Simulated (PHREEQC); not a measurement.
**Buffer: speciation**

A solution holds 0.047 mol/kgw KHCO3, 7.7e-05 mol/kgw Na2CO3 and 0.02 mol/kgw KCl, at 25 °C. Closed to the air; pH follows from the charge balance.

The numbers come from PHREEQC with the Pitzer model, pitzer.dat.

### Question
Give the saturation index SI = log(IAP/K) of Sylvite (KCl), Kalicinite (KHCO3), Nahcolite (NaHCO3), before anything precipitates. Which could form?

### Answer
Sylvite -3.97; Kalicinite -3.11; Nahcolite -4.90. All of them are undersaturated. (pH 8.16.)

A positive SI says that a solid can form, not how fast.
